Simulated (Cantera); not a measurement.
## Ignition delay

Mixture: C₂H₄ : O₂ : N₂ = 1 : 2.5 : 9.4 (molar parts), equivalence ratio 1.2, at 390 Torr, adiabatic and at constant volume. Ignition delay is the time to a rise of 400 K.

Cantera simulation using GRI-Mech 3.0 (53 species, 325 reactions); the numbers are that mechanism's predictions, not measurements. GRI-Mech 3.0 was tuned for natural gas; its chemistry of ethylene as a main component is partial and can be far from experiment.

```json
[
 {"T0 (K)": "1000", "delay (ms)": "249"},
 {"T0 (K)": "1050", "delay (ms)": "32.0"},
 {"T0 (K)": "1100", "delay (ms)": "5.79"},
 {"T0 (K)": "1150", "delay (ms)": "1.34"},
 {"T0 (K)": "1200", "delay (ms)": "0.464"},
 {"T0 (K)": "1250", "delay (ms)": "0.245"}
]
```

The apparent activation energy between 1150 and 1250 K is 200 kJ/mol.
